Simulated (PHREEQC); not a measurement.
0.076 g of hydrous ferric oxide (600 m²/g; 0.2 weak and 0.005 strong sites per Fe, Dzombak-Morel constants, diffuse double layer) in 1 kg of water with 0.05 mol/kgw of an inert sodium salt and 2.1e-07 mol/kgw CaCl2, 9.3e-05 mol/kgw CdCl2 and 1.6e-05 mol/kgw CuCl2, at 25 °C; the pH is set by adding NaOH or the inert anion's acid. O2 is buffered at 0.21 atm. The system is closed to CO2. No solid was allowed to form.

Base run: PHREEQC, ion-association model, wateq4f.dat. Each further column changes one thing. The table gives Cu sorbed (%).

```csv
pH,base,no electrostatic term (-no_edl),background salt from 0.05 to 0.005 mol/kgw,oxide from 0.076 to 0.38 g/kgw,3e-05 mol/kgw PbCl2 added
4,0.8,0.9,0.7,3.7,0.3
5.12,26.6,37.7,24.7,71.9,11.7
5.88,77.4,91.7,75.1,97.1,66.1
7,98.8,99.8,98.6,99.8,97.4
8.12,94.6,98.9,92.0,99.8,89.2
8.88,63.7,90.7,53.8,99.7,41.4
10,5.9,11.3,4.4,99.5,1.2
```

In at least one series the solution becomes supersaturated in solids that the run did not let form, among them Cu(OH)2, Cd(OH)2. The database's constant for dissolved Cu(OH)2 is higher than later reviews accept.
